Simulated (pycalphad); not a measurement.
Computed with pycalphad from the COST 507 light-alloy database (1999), at 1 atm. The database dates from 1999; later assessments differ in places, in temperatures and in the compounds included. Amounts are mole fractions of atoms.

Q: Give the equilibrium state of Ti-47.55Si (at.%) at 1120 K.

A: SITI, fraction 0.559, with 50.0 Si at.%; SI4TI5, fraction 0.441, with 44.4 Si at.%.

Q: Give the equilibrium state of Ti-47.55Si (at.%) at 2200 K.

A: liquid, fraction 0.859, with 48.8 Si at.%; SI3TI5, fraction 0.141, with 39.7 Si at.%.

Database names, with the compositions (at.%) that they take in these runs: SI3TI5: Ti 60 Si 39; SI4TI5: Ti 56 Si 44; SITI: Ti 50 Si 50.
